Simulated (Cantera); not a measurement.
A perfectly stirred reactor is fed with C₂H₄ : O₂ : N₂ = 0.024 : 0.0032 : 1 (molar parts), at 1.00 atm; it is held at 1575 K, and followed from long to short residence time.

Cantera simulation using GRI-Mech 3.0 (53 species, 325 reactions); the numbers are that mechanism's predictions, not measurements. GRI-Mech 3.0 was tuned for natural gas; its chemistry of ethylene as a main component is partial and can be far from experiment. GRI-Mech 3.0 stops at C3 and has no aromatics, soot or wall deposition, so with more carbon than oxygen in the feed, carbon stays in small species such as C2H2 where larger ones or solid carbon would form.

Task: What does this change do: pressure from 1.00 atm to 13.8 atm?

Result: 
```csv
quantity,before,after
x(C₂H₄) at τ = 0.410 s,0.000216,0.000792
x(O₂) at τ = 0.410 s,6.64e-5,2.06e-5
x(HCO) at τ = 0.410 s,2.53e-10,1.75e-10
x(CH₄) at τ = 0.410 s,0.00110,0.00226
x(CH₂O) at τ = 0.410 s,1.05e-7,2.09e-7
x(C₂H₄) at τ = 40.0 ms,0.000725,0.00122
x(O₂) at τ = 40.0 ms,0.000235,0.000105
x(HCO) at τ = 40.0 ms,2.55e-9,6.53e-10
x(CH₄) at τ = 40.0 ms,0.00100,0.00208
x(CH₂O) at τ = 40.0 ms,5.63e-7,1.25e-6
```
The pressure lies above the range GRI-Mech 3.0 was tuned for (to about 10 atm).

Task: What does this change do: O2 0.0032 to 0.0018 parts?

Result: 
```
quantity                  before     after
----------------------  --------  --------
x(C₂H₄) at τ = 0.410 s  0.000216  0.000235
x(O₂) at τ = 0.410 s     6.64e-5   4.19e-5
x(HCO) at τ = 0.410 s   2.53e-10  1.36e-10
x(CH₄) at τ = 0.410 s    0.00110  0.000868
x(CH₂O) at τ = 0.410 s   1.05e-7   5.82e-8
x(C₂H₄) at τ = 40.0 ms  0.000725  0.000828
x(O₂) at τ = 40.0 ms    0.000235  0.000154
x(HCO) at τ = 40.0 ms    2.55e-9   1.43e-9
x(CH₄) at τ = 40.0 ms    0.00100  0.000815
x(CH₂O) at τ = 40.0 ms   5.63e-7   3.45e-7
```
